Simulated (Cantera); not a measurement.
Predominance diagram of Mg at 1052 °C against the partial pressures of O2 and Cl2 (log10, bar). Cantera with NASA thermochemical tables; ideal gases at 1 bar, condensed phases pure. Candidates: Mg(l), MgCl2(l), MgO(s). Only these pure phases compete in this equilibrium. Not in the tables: oxide halides.

Which phase is stable at these pairs, and which metal-bearing vapour leads over it? (-12.2, -6.3); (-0.5, -13.5); (-1.9, -13.5); (-4.9, -6.3); (-18.1, -9.2); (-21.1, -4.8); (-7.8, -12.1)


| log p(O2) | log p(Cl2) | phase | chief vapour | log p (bar) |
|---|---|---|---|---|
| -12.2 | -6.3 | MgO(s) | MgCl2 | -1.9 |
| -0.5 | -13.5 | MgO(s) | MgCl2 | -14.9 |
| -1.9 | -13.5 | MgO(s) | MgCl2 | -14.2 |
| -4.9 | -6.3 | MgO(s) | MgCl2 | -5.5 |
| -18.1 | -9.2 | MgO(s) | MgCl2 | -1.8 |
| -21.1 | -4.8 | MgCl2(l) | MgCl2 | -1.3 |
| -7.8 | -12.1 | MgO(s) | MgCl2 | -9.9 |
